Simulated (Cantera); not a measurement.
Cantera with NASA thermochemical tables; ideal gases at 1 bar, condensed phases pure. Values are per mole of reaction as written; species without (g) are pure solids or liquids, kept so even where they would boil at 1 bar.

O₃(g) + C + 2 K → K₂CO₃

| T (K) | ΔH° (kJ) | ΔS° (J/K) | ΔG° (kJ) | log10 K | condensed phases |
|---|---|---|---|---|---|
| 300 | -1292.0 | -218.5 | -1226.4 | 213.53 | C(graphite), K(s), K₂CO₃(s) |
| 350 | -1296.3 | -231.4 | -1215.3 | 181.38 | C(graphite), K(l), K₂CO₃(s) |
| 500 | -1294.7 | -227.5 | -1180.9 | 123.36 | C(graphite), K(l), K₂CO₃(s) |
| 650 | -1291.4 | -222.0 | -1147.2 | 92.19 | C(graphite), K(l), K₂CO₃(s) |
| 800 | -1286.7 | -215.4 | -1114.3 | 72.76 | C(graphite), K(l), K₂CO₃(s) |
| 950 | [?] | [?] | [?] | [?] | C(graphite), K(l), K₂CO₃(s) |
| 1100 | [?] | [?] | [?] | [?] | C(graphite), K(l), K₂CO₃(s) |
| 1250 | -1235.7 | -169.2 | -1024.2 | 42.80 | C(graphite), K(l), K₂CO₃(l) |
| 1400 | -1226.8 | -162.5 | -999.3 | 37.28 | C(graphite), K(l), K₂CO₃(l) |

### Question
Some entries are withheld; supply them.

### Answer

- 950, ΔH° (kJ): -1280.4
- 950, ΔS° (J/K): -208.3
- 950, ΔG° (kJ): -1082.6
- 950, log10 K: 59.52
- 1100, ΔH° (kJ): -1272.7
- 1100, ΔS° (J/K): -200.7
- 1100, ΔG° (kJ): -1051.9
- 1100, log10 K: 49.95
